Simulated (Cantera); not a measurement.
## Reactions in the system Cr-N-O

Cantera with NASA thermochemical tables; ideal gases at 1 bar, condensed phases pure. Values are per mole of reaction as written; species without (g) are pure solids or liquids, kept so even where they would boil at 1 bar.

5 N(g) + Cr2O3 → 3 NO(g) + 2 CrN

```csv
T (K),ΔH° (kJ),ΔS° (J/K),ΔG° (kJ),log10 K
300,-1189.1,-139.8,-1147.2,199.74
598,-1198.1,-160.8,-1102.0,96.26
698,-1201.0,-165.3,-1085.7,81.24
798,-1203.8,-169.0,-1069.0,69.97
898,-1206.4,-172.0,-1051.9,61.19
998,-1208.8,-174.5,-1034.6,54.15
1098,-1211.0,-176.7,-1017.0,48.38
1198,-1213.1,-178.5,-999.2,43.57
1298,-1215.0,-180.0,-981.3,39.49
```
